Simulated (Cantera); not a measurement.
What does this Cantera script print?

```python
import numpy as np
import cantera as ct

gas_names = """
    H2O O3
""".split()
cond_names = """
    Ba(cr) Ba(L) BaO2H2(s) BaO2H2(L)
""".split()


# ... load() reads the species with a 1 bar reference pressure and builds the phases ...
species = {s.name: s for s in load("nasa_gas.yaml", gas_names) + load("nasa_condensed.yaml", cond_names)}
# Each term lists the table entries of one substance; the one whose range holds T is used.
reactions = {
    '3 Ba + 3 H2O(g) + O3(g) = 3 Ba(OH)2':
        [(-3, ['Ba(cr)', 'Ba(L)']), (-3, ['H2O']), (-1, ['O3']), (3, ['BaO2H2(s)', 'BaO2H2(L)'])],
}


def pick(names, T):
    return next(species[n] for n in names if species[n].thermo.min_temp <= T <= species[n].thermo.max_temp)


results = []
for label, terms in reactions.items():
    print(label)
    print("     T/K   dH/kJ  dS/(J/K)   dG/kJ   log10 K")
    for T in [1325, 1425, 1525, 1625, 1725, 1825, 1925, 2025, 2125, 2225]:
        used = [(nu, pick(names, T)) for nu, names in terms]
        dH = sum(nu * s.thermo.h(T) for nu, s in used) / 1e6
        dS = sum(nu * s.thermo.s(T) for nu, s in used) / 1e3
        dG = dH - T * dS / 1e3
        logK = -dG * 1e6 / (ct.gas_constant * T * np.log(10))
        results.append((label, T, dH, dS, dG, logK, [s.name for _, s in used]))
        print(f"{T:8g} {dH:8.1f} {dS:8.1f} {dG:8.1f} {logK:8.2f}")
```

It prints:

```
3 Ba + 3 H2O(g) + O3(g) = 3 Ba(OH)2
     T/K   dH/kJ  dS/(J/K)   dG/kJ   log10 K
    1325  -2106.5   -449.9  -1510.4    59.54
    1425  -2095.7   -442.0  -1465.8    53.73
    1525  -2085.3   -435.0  -1422.0    48.70
    1625  -2075.5   -428.7  -1378.8    44.32
    1725  -2066.0   -423.1  -1336.2    40.46
    1825  -2057.1   -418.0  -1294.2    37.04
    1925  -2048.6   -413.5  -1252.6    33.99
    2025  -2040.5   -409.4  -1211.4    31.25
    2125  -2032.9   -405.8  -1170.7    28.78
    2225  -2025.8   -402.5  -1130.3    26.53
```

Source: NASA polynomial tables (part measured, part estimated), evaluated in Cantera. Condensed species are held in their standard states even where they would react or evaporate.
